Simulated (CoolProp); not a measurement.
A simple Rankine cycle with CF3OCH3 (HFE-143m): condensing at 324.15 K, boiler at 2.95 MPa, turbine inlet 369.2 K, turbine efficiency 0.9, pump efficiency 0.7, no recuperator. Each further row changes one setting.

Model: reference Helmholtz-energy equation of state, Akasaka 2012, in CoolProp.

```
case                             thermal efficiency (%)  net work (kJ/kg)  heat in (kJ/kg)  turbine exit temperature (K)  volume ratio over the turbine
-------------------------------  ----------------------  ----------------  ---------------  ----------------------------  -----------------------------
as stated                                           7.9               ___              163                         324.2                           3.19
turbine inlet 389.2 K                               8.4               ___              199                         348.9                           2.84
condensing temperature 316.15 K                     9.3              16.3              175                         316.1                           3.97
boiler pressure 2.06 MPa                            ___              10.7              189                         345.6                            ___
turbine efficiency 0.8                              ___              11.1              163                         324.2                           3.22
```

Problem. Fill in the missing entries.

Solution. 
- as stated, net work (kJ/kg): 12.9
- turbine inlet 389.2 K, net work (kJ/kg): 16.8
- boiler pressure 2.06 MPa, thermal efficiency (%): 5.6
- boiler pressure 2.06 MPa, volume ratio over the turbine: 1.88
- turbine efficiency 0.8, thermal efficiency (%): 6.9

The expansion ends wet for: as stated; condensing temperature 316.15 K; turbine efficiency 0.8.
